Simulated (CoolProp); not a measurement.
The fluid at 293.15 K and 6.95 MPa flows at 0.12 m/s in a round tube of 50 mm bore and 45 µm roughness, fully developed (64/Re and Nu = 3.66 if laminar; Colebrook and Gnielinski if turbulent). The same conditions are run with several fluids, on thermodynamics alone (safety and materials aside).

Values from CoolProp's reference Helmholtz-energy equation of state of each fluid (CHF3 (R23): Penoncello 2003; n-heptane: Span 2003; n-octane: Beckmüller 2019; C3F8 (R218): Lemmon 2006; sulfur hexafluoride: Guder 2009).

| fluid | Reynolds number | Darcy friction factor | pressure drop (Pa/m) | heat-transfer coefficient (W/(m² K)) | mass flow (kg/h) |
|---|---|---|---|---|---|
| CHF3 (R23) | 73400 | 0.0226 | 3.09 | 430 | … |
| n-heptane | 9340 | 0.0328 | 3.26 | 199 | 585 |
| n-octane | 7280 | … | 3.55 | 174 | 601 |
| C3F8 (R218) | 38000 | 0.0247 | 5.07 | 244 | 1210 |
| sulfur hexafluoride | … | 0.0234 | 5.07 | 324 | … |

Question: Some entries are withheld; supply them.

Answer: 
- CHF3 (R23), mass flow (kg/h): 805
- n-octane, Darcy friction factor: 0.0348
- sulfur hexafluoride, Reynolds number: 55300
- sulfur hexafluoride, mass flow (kg/h): 1280

Transport values come from each fluid's own correlations; those of C3F8 (R218) are estimates that may be off by 10 % or more.
